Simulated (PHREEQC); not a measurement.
PHREEQC input (ion-association model, phreeqc.dat):

```
SOLUTION 1
  temp 20
  pressure 100
  units mol/kgw
  pH 7 charge
  Cl 0.06047
  Mg 0.0016
  K 0.00027
END
```

Output (species under 1e-12 mol/kgw left out):

```
Initial solution 1.

-----------------------------Solution composition------------------------------

	Elements           Molality       Moles

	Cl                6.047e-02   6.047e-02
	K                 2.700e-04   2.700e-04
	Mg                1.600e-03   1.600e-03

----------------------------Description of solution----------------------------

                                       pH  =   1.316      Charge balance
                                       pe  =   4.000
    Specific Conductance (µS/cm,  20°C)  = 18963
                        Density (g/cm³)  =   1.00390
                               Volume (L)  =   0.99835
                        Activity of water  =   0.998
                 Ionic strength (mol/kgw)  =   6.207e-02
                       Mass of water (kg)  =   1.000e+00
                 Total alkalinity (eq/kg)  =  -5.700e-02
                       Temperature (°C)  =  20.00
                           Pressure (atm)  = 100.00
                  Electrical balance (eq)  =   2.415e-17
 Percent error, 100*(Cat-|An|)/(Cat+|An|)  =   0.00
                               Iterations  =   8
                                  Total H  = 1.110694e+02
                                  Total O  = 5.550622e+01

----------------------------Distribution of species----------------------------

                                               Log       Log       Log    mole V
   Species          Molality    Activity  Molality  Activity     Gamma  cm³/mol

   H+              5.700e-02   4.826e-02    -1.244    -1.316    -0.072      0.00
   H2O             5.551e+01   9.980e-01     1.744    -0.001     0.000     17.97
Cl            6.047e-02
   Cl-             6.047e-02   4.851e-02    -1.218    -1.314    -0.096     18.17
K             2.700e-04
   K+              2.700e-04   2.162e-04    -3.569    -3.665    -0.097      9.35
Mg            1.600e-03
   Mg+2            1.600e-03   7.419e-04    -2.796    -3.130    -0.334    -20.31

------------------------------Saturation indices-------------------------------

  Phase               SI** log IAP   log K(293 K, 100 atm)

  H2(g)           -10.67    -13.81   -3.14  H2
  H2O(g)           -1.60     -0.00    1.60  H2O
  O2(g)           -63.58    -66.49   -2.91  O2
  Sylvite          -5.87     -4.98    0.89  KCl

**For a gas, SI = log10(fugacity). Fugacity = pressure * phi / 1 atm.
  For ideal gases, phi = 1.
```

Precipitation was switched off in this run. Under pressure, the constants of complexes without a molar volume in the database are unreliable. Rows of some solids may be left out of the saturation table. The pe isn't typed and stays at its default of 4, so the indices of metals, sulfur and redox gases mean little. Solids without a molar volume get a wrong pressure term in the table.
